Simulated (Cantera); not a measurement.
Standard-state values (1 bar) from the NASA 1993 polynomials, evaluated with Cantera. Values are per mole of reaction as written; species without (g) are pure solids or liquids, kept so even where they would boil at 1 bar.

Task: Between 573 and 1248 K, where is each reaction favourable under standard conditions?
- NO(g) + Li2O → 2 Li + NO2(g)

Result: 
- NO(g) + Li2O → 2 Li + NO2(g): ΔG° is 511 kJ at 573 K and 468 kJ at 1248 K; it stays positive (K < 1). ΔH° is 543 kJ and ΔS° 60 J/K at 1248 K.
